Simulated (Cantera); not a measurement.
Source: NASA polynomial tables (part measured, part estimated), evaluated in Cantera. Values are per mole of reaction as written; species without (g) are pure solids or liquids, kept so even where they would boil at 1 bar.

2 CsOH = 2 O(g) + 2 Cs + H₂(g), with ΔH° = 1331.8 kJ and ΔS° = 425.8 J/K at 300 K.

How far is the shortcut ΔG° ≈ ΔH°(300 K) − T·ΔS°(300 K) from the full temperature-dependent value at 375, 475, 575, 675, 775, 875, 975, 1075 K?


```tsv
T (K)	shortcut (kJ)	full (kJ)	difference (kJ)	difference in log10 K	condensed phases
375	1172.1	1171.1	1.0	-0.14	CsOH(s), Cs(l)
475	1129.6	1127.8	1.7	-0.19	CsOH(s), Cs(l)
575	1087.0	1087.3	-0.3	0.03	CsOH(s), Cs(l)
675	1044.4	1049.2	-4.8	0.37	CsOH(l), Cs(l)
775	1001.8	1011.7	-9.9	0.67	CsOH(l), Cs(l)
875	959.2	974.7	-15.4	0.92	CsOH(l), Cs(l)
975	916.7	938.0	-21.4	1.14	CsOH(l), Cs(l)
1075	874.1	901.7	-27.6	1.34	CsOH(l), Cs(l)
```
The shortcut ignores heat capacities and the phase changes listed.
